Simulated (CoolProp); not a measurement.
A single-stage vapour-compression cycle with the fluid: evaporating at 216.15 K (dew point), condensing at 242.15 K (bubble point), superheat 0 K, subcooling 5 K, compressor efficiency 0.7, no pressure losses. The same conditions are run with several fluids, on thermodynamics alone (safety and materials aside).

Computed with CoolProp (reference Helmholtz-energy equation of state of each fluid (vinyl chloride: Thol 2022; R1234ze(E): Thol 2016; isobutane: Bücker 2006; C2F6 (R116): Lemmon 2006; ethylene: Smukala 2000; R404A: Lemmon 2003)). Blends and air are pseudo-pure fits.

| fluid | cooling COP | pressure ratio | discharge temperature (K) | refrigerating effect (kJ/kg) | volumetric capacity (kJ/m³) |
|---|---|---|---|---|---|
| vinyl chloride | 5.37 | 4.20 | 302.2 | 359 | 142 |
| R1234ze(E) | 5.49 | 4.29 | 262.0 | 190 | 165 |
| isobutane | 5.51 | 3.99 | 263.5 | 359 | 130 |
| C2F6 (R116) | 5.11 | 2.66 | 248.0 | 85.2 | 2000 |
| ethylene | 4.98 | 2.25 | 274.2 | 341 | 5230 |
| R404A | 5.25 | 3.56 | 264.6 | 181 | 569 |
